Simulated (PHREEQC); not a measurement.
Predominance of Cu at 25 °C: total Cu 0.0002 mol/kgw, in an inert sodium salt; pH is set by adding NaOH or an inert acid, and the ionic strength runs from 0.0018 to 0.53 mol/kgw over the map. No CO2 enters from the air. The second axis is log10 of total C(4) in mol/kgw; Cu is present as Cu(2), under 0.21 atm of O2. Only these solids could form: Tenorite, Malachite.  Each point names the form that holds most of the Cu.

The numbers come from PHREEQC with the ion-association model, wateq4f.dat.

```
log total C(4) | pH from 4 to 13 in steps of 0.56
    -1 | b b d d c c c c c a a a a a a a a
 -1.33 | b b b c c c c c c a a a a a a a a
 -1.67 | b b b c c c c c a a a a a a a a a
    -2 | b b b c c c c c a a a a a a a a a
 -2.33 | b b b c c c c a a a a a a a a a a
 -2.67 | b b b c c c a a a a a a a a a a a
    -3 | b b b b c c a a a a a a a a a a a
 -3.33 | b b b b c a a a a a a a a a a a a
 -3.67 | b b b b a a a a a a a a a a a a a
    -4 | b b b b a a a a a a a a a a a a a
 -4.33 | b b b b a a a a a a a a a a a a a
 -4.67 | b b b b a a a a a a a a a a a a a
    -5 | b b b b a a a a a a a a a a a a a
```

Key: a = Tenorite (solid), b = Cu+2, c = Malachite (solid), d = CuHCO3+.

Phases and species missing from the database can't appear, and slow reactions may keep a real system off this map.
